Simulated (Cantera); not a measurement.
Predominance diagram of Sr at 1152 °C against the partial pressures of O₂ and F₂ (log10, bar). Cantera with NASA thermochemical tables; ideal gases at 1 bar, condensed phases pure. Candidates: Sr(l), SrF₂(s), SrO(s). Only these pure phases compete in this equilibrium. Not in the tables: the peroxide, oxide halides.

### Question
Which phase is stable at these pairs, and which metal-bearing vapour leads over it? (-17.6, -8.4); (-0.9, -2.1); (-2.7, -2.1); (-25, -18.9); (-19.4, -8.4); (-19.4, -21); (-8.3, -4.2)

### Answer
```json
[
 {"log p(O₂)": "-17.6", "log p(F₂)": "-8.4", "phase": "SrF₂(s)", "chief vapour": "SrF₂", "log p (bar)": "-6.5"},
 {"log p(O₂)": "-0.9", "log p(F₂)": "-2.1", "phase": "SrF₂(s)", "chief vapour": "SrF₂", "log p (bar)": "-6.5"},
 {"log p(O₂)": "-2.7", "log p(F₂)": "-2.1", "phase": "SrF₂(s)", "chief vapour": "SrF₂", "log p (bar)": "-6.5"},
 {"log p(O₂)": "-25", "log p(F₂)": "-18.9", "phase": "SrF₂(s)", "chief vapour": "SrF₂", "log p (bar)": "-6.5"},
 {"log p(O₂)": "-19.4", "log p(F₂)": "-8.4", "phase": "SrF₂(s)", "chief vapour": "SrF₂", "log p (bar)": "-6.5"},
 {"log p(O₂)": "-19.4", "log p(F₂)": "-21", "phase": "SrF₂(s)", "chief vapour": "SrF₂", "log p (bar)": "-6.5"},
 {"log p(O₂)": "-8.3", "log p(F₂)": "-4.2", "phase": "SrF₂(s)", "chief vapour": "SrF₂", "log p (bar)": "-6.5"}
]
```
